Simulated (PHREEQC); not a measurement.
Part of a PHREEQC output (ion-association model, wateq4f.dat) (species under 1e-09 mol/kgw left out):

```
Initial solution 1.

-----------------------------Solution composition------------------------------

	Elements           Molality       Moles

	N(-3)             1.100e-02   1.100e-02
	P                 2.200e-03   2.200e-03

----------------------------Description of solution----------------------------

                                       pH  =   9.609      Charge balance
                                       pe  =   4.000
                        Activity of water  =   1.000
                 Ionic strength (mol/kgw)  =   6.633e-03
                       Mass of water (kg)  =   1.000e+00
                 Total alkalinity (eq/kg)  =   8.800e-03
                       Temperature (°C)  =  20.00
                  Electrical balance (eq)  =  -4.826e-13
 Percent error, 100*(Cat-|An|)/(Cat+|An|)  =  -0.00
                               Iterations  =   8
                                  Total H  = 1.110521e+02
                                  Total O  = 5.551505e+01

----------------------------Distribution of species----------------------------

                                               Log       Log       Log    mole V
   Species          Molality    Activity  Molality  Activity     Gamma  cm³/mol

   OH-             3.007e-05   2.757e-05    -4.522    -4.559    -0.038     (0)
   H2O             5.551e+01   9.998e-01     1.744    -0.000     0.000     18.05
N(-3)         1.100e-02
   NH3             6.571e-03   6.571e-03    -2.182    -2.182     0.000     (0)
   NH4+            4.429e-03   4.066e-03    -2.354    -2.391    -0.037     (0)
P             2.200e-03
   HPO4-2          2.188e-03   1.565e-03    -2.660    -2.805    -0.145     (0)
   H2PO4-          6.937e-06   6.385e-06    -5.159    -5.195    -0.036     (0)
   PO4-3           5.499e-06   2.590e-06    -5.260    -5.587    -0.327     (0)

------------------------------Saturation indices-------------------------------

  Phase               SI** log IAP   log K(293 K,   1 atm)

  H2(g)           -27.22    -30.35   -3.13  H2
  H2O(g)           -1.64     -0.00    1.64  H2O
  NH3(g)           -4.05     -2.18    1.87  NH3
  O2(g)           -30.48    -33.33   -2.85  O2

**For a gas, SI = log10(fugacity). Fugacity = pressure * phi / 1 atm.
  For ideal gases, phi = 1.
```

Task: What share of the N does its main species hold, and what mean charge does dissolved N carry?

Result: NH3 holds 60 % of the N; over all its species the charge per N is 0.40.

This is a speciation only: nothing precipitates in the calculation. Species that the database lacks are ignored. H3PO4, which wateq4f.dat lacks, is added to it with the constant of phreeqc.dat. Rows of some solids may be left out of the saturation table. The pe isn't typed and stays at its default of 4, so the indices of metals, sulfur and redox gases mean little.
